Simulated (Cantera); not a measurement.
A Cantera script and what it prints.

```python
import numpy as np
import cantera as ct

gas_names = """
    O2 N2
""".split()
cond_names = """
    V(cr) VN(s) VO(s) V2O3(s) V2O4(II) V2O5(s)
""".split()


def load(file, names, dense=False):
    # The tables refer to 1 bar. Condensed volumes are neglected.
    table = {s.name: s for s in ct.Species.list_from_file(file)}
    out = []
    for n in names:
        d = dict(table[n].input_data)
        d["thermo"] = dict(d["thermo"], **{"reference-pressure": 1e5})
        if dense:
            d["equation-of-state"] = {"model": "constant-volume", "density": "1e6 g/cm^3"}
        out.append(ct.Species.from_dict(d))
    return out


species = {s.name: s for s in load("nasa_gas.yaml", gas_names) + load("nasa_condensed.yaml", cond_names)}
T = 775
g = {n: (s.thermo.h(T) - T * s.thermo.s(T)) / (ct.gas_constant * T * np.log(10)) for n, s in species.items()}
valid = cond_names  # the entries whose range holds T


def stable(la, lb):
    # potentials (over RT ln 10) of the two non-metals from log10 p(O2) and log10 p(N2) in bar
    mu = {}
    mu["O"] = (g["O2"] + la) / 2
    mu["N"] = (g["N2"] + lb) / 2
    cost = {}
    for n in valid:
        c = species[n].composition
        cost[n] = (g[n] - sum(c.get(e, 0) * m for e, m in mu.items())) / c["V"]
    return min(cost, key=cost.get)


results = []
for lb in [0, -1.6, -3.2, -4.8, -6.4, -8, -9.6, -11.2, -12.8, -14.4, -16]:
    row = [stable(la, lb) for la in [-41, -38.8, -36.6, -34.4, -32.2, -29.9, -27.7, -25.5, -23.3, -21.1, -18.9, -16.7, -14.5, -12.3, -10.1, -7.8, -5.6, -3.4, -1.2, 1]]
    results.append(row)
    print(f"{lb:6.1f}  " + " ".join(f"{valid.index(n):x}" for n in row))
print("key: " + ", ".join(f"{i:x} {n}" for i, n in enumerate(valid)))
```

It prints:

```
   0.0  1 1 1 1 1 3 3 3 3 3 4 4 4 4 4 4 5 5 5 5
  -1.6  1 1 1 1 3 3 3 3 3 3 4 4 4 4 4 4 5 5 5 5
  -3.2  1 1 1 1 3 3 3 3 3 3 4 4 4 4 4 4 5 5 5 5
  -4.8  1 1 1 3 3 3 3 3 3 3 4 4 4 4 4 4 5 5 5 5
  -6.4  1 1 1 3 3 3 3 3 3 3 4 4 4 4 4 4 5 5 5 5
  -8.0  1 1 3 3 3 3 3 3 3 3 4 4 4 4 4 4 5 5 5 5
  -9.6  1 1 3 3 3 3 3 3 3 3 4 4 4 4 4 4 5 5 5 5
 -11.2  1 3 3 3 3 3 3 3 3 3 4 4 4 4 4 4 5 5 5 5
 -12.8  2 3 3 3 3 3 3 3 3 3 4 4 4 4 4 4 5 5 5 5
 -14.4  2 3 3 3 3 3 3 3 3 3 4 4 4 4 4 4 5 5 5 5
 -16.0  2 3 3 3 3 3 3 3 3 3 4 4 4 4 4 4 5 5 5 5
key: 0 V(cr), 1 VN(s), 2 VO(s), 3 V2O3(s), 4 V2O4(II), 5 V2O5(s)
```

Source: NASA polynomial tables (part measured, part estimated), evaluated in Cantera. VN, VO: taken at fixed stoichiometry. Not in the tables: V3O5 to V6O13, V2N.
